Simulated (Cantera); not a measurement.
An isothermal, constant-pressure homogeneous reactor starts with C₂H₆ : O₂ : N₂ = 0.023 : 0.0093 : 1 (molar parts), equivalence ratio 8.7, at 1525 K and 190000 Pa. Integrator tolerance rtol = 1e-08.

Model: GRI-Mech 3.0 (53 species, 325 reactions), integrated in Cantera. GRI-Mech 3.0 stops at C3 and has no aromatics, soot or wall deposition, so with more carbon than oxygen in the feed, carbon stays in small species such as C2H2 where larger ones or solid carbon would form.

```tsv
quantity	before	after
x(C₂H₆) at 5.00 s	3.52e-7 (gas-phase equilibrium 2.65e-8)	0.000163 (gas-phase equilibrium 7.80e-6)
x(O₂) at 5.00 s	<1e-12 (gas-phase equilibrium <1e-12)	<1e-12 (gas-phase equilibrium <1e-12)
x(H) at 5.00 s	3.48e-6 (gas-phase equilibrium 3.86e-6)	4.92e-8 (gas-phase equilibrium 4.86e-9)
x(H₂) at 5.00 s	0.0401 (gas-phase equilibrium 0.0499)	0.0221 (gas-phase equilibrium 0.0224)
x(C₂H₄) at 5.00 s	0.000238 (gas-phase equilibrium 3.90e-5)	0.0101 (gas-phase equilibrium 0.000463)
```

Task: Name the change that produced these shifts.
A. pressure from 190000 Pa to 1100000 Pa
B. pressure from 190000 Pa to 1000000 Pa
C. temperature 1525 to 1125 K
D. temperature 1525 to 1448 K

Result: C, temperature 1525 to 1125 K
